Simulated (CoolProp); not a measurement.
A single-stage vapour-compression cycle with R1234yf: evaporating at 222.15 K (dew point), condensing at 286.15 K (bubble point), superheat 10 K, subcooling 5 K, compressor efficiency 0.75, no pressure losses. Each further row changes one setting.

Computed with CoolProp (reference Helmholtz-energy equation of state, Lemmon 2022).

```csv
case,cooling COP,pressure ratio,discharge temperature (K),refrigerating effect (kJ/kg),volumetric capacity (kJ/m³)
as stated,?,13.6,315.0,126,268
evaporating temperature 227.15 K,2.27,10.4,?,130,353
condensing temperature 281.15 K,2.23,11.7,309.7,133,282
subcooling 10 K,2.09,13.6,315.0,133,282
superheat 20 K,?,13.6,325.8,?,272
compressor efficiency 0.65,1.72,13.6,?,126,268
```

### Question
Fill in the missing entries.

### Answer

- as stated, cooling COP: 1.99
- evaporating temperature 227.15 K, discharge temperature (K): 312.2
- superheat 20 K, cooling COP: 2.02
- superheat 20 K, refrigerating effect (kJ/kg): 134
- compressor efficiency 0.65, discharge temperature (K): 324.8
